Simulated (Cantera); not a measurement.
**Counterflow diffusion flame**

A counterflow diffusion flame at 101000 Pa, nozzles 20 mm apart: fuel side 81.3 % C2H4, 18.7 % N2 at 300 K, oxidiser side 18.0 % O2, 82.0 % N2 at 750 K, fuel mass flux 1.4 times the oxidiser's; mixture-averaged transport, no radiation.

Model: GRI-Mech 3.0 (53 species, 325 reactions), integrated in Cantera. GRI-Mech 3.0 was tuned for natural gas; its chemistry of ethylene as a main component is partial and can be far from experiment. GRI-Mech 3.0 has no aromatics or soot, which form on the fuel side of real flames. The maximum strain rate includes the flame's own expansion and is several times the mean.

| oxidiser flux (kg/m²/s) | max strain (1/s) | mean strain (1/s) | T max (K) | peak x OH | peak x H | peak x NO | peak x CO | peak x C2H2 |
|---|---|---|---|---|---|---|---|---|
| 0.25 | 237 | 42.1 | 2172 | 0.00761 | 0.00487 | 0.000398 | 0.0827 | 0.0757 |
| 0.35 | 324 | 59.0 | 2154 | 0.00759 | 0.00517 | 0.000378 | 0.0815 | 0.0747 |
| 0.47 | 428 | 79.2 | 2140 | 0.00758 | 0.00546 | 0.000361 | 0.0808 | 0.0740 |
| 0.65 | 579 | 110 | 2125 | 0.00754 | 0.00579 | 0.000339 | 0.0802 | 0.0734 |
| 0.89 | 777 | 150 | 2108 | 0.00747 | 0.00609 | 0.000314 | 0.0797 | 0.0725 |
| 1.2 | 1030 | 202 | 2090 | 0.00734 | 0.00635 | 0.000286 | 0.0793 | 0.0712 |
| 1.7 | 1420 | 287 | 2066 | 0.00712 | 0.00661 | 0.000249 | 0.0791 | 0.0694 |
| 2.3 | 1870 | 388 | 2042 | 0.00687 | 0.00679 | 0.000214 | 0.0795 | 0.0673 |
| 3.1 | 2460 | 522 | 2016 | 0.00657 | 0.00690 | 0.000178 | 0.0805 | 0.0648 |
| 4.3 | 3310 | 725 | 1982 | 0.00613 | 0.00691 | 0.000138 | 0.0824 | 0.0610 |
x: mole fraction; the columns are a selection and need not sum to one.
